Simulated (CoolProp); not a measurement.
A single-stage vapour-compression cycle with the fluid: evaporating at 262.15 K (dew point), condensing at 283.15 K (bubble point), superheat 8 K, subcooling 2 K, compressor efficiency 0.6, no pressure losses. The same conditions are run with several fluids, on thermodynamics alone (safety and materials aside).

Values from CoolProp's reference Helmholtz-energy equation of state of each fluid (n-pentane: Thol 2019; R141b: Lemmon 2006; R1132(E): Akasaka 2024; CF3OCH3 (HFE-143m): Akasaka 2012; R124: de Vries 1995; R236EA: Rui 2013).

```csv
fluid,cooling COP,pressure ratio,discharge temperature (K),refrigerating effect (kJ/kg),volumetric capacity (kJ/m³)
n-pentane,7.11,2.62,302.4,363,?
R141b,7.11,2.62,313.6,227,198
R1132(E),?,1.93,313.2,?,4330
CF3OCH3 (HFE-143m),6.94,2.12,303.4,?,1510
R124,6.99,?,?,151,1000
R236EA,?,2.48,?,157,517
```

Task: What belongs in the gaps?

Result: 
- n-pentane, volumetric capacity (kJ/m³): 170
- R1132(E), cooling COP: 6.71
- R1132(E), refrigerating effect (kJ/kg): 240
- CF3OCH3 (HFE-143m), refrigerating effect (kJ/kg): 187
- R124, pressure ratio: 2.22
- R124, discharge temperature (K): 302.6
- R236EA, cooling COP: 7.02
- R236EA, discharge temperature (K): 298.6
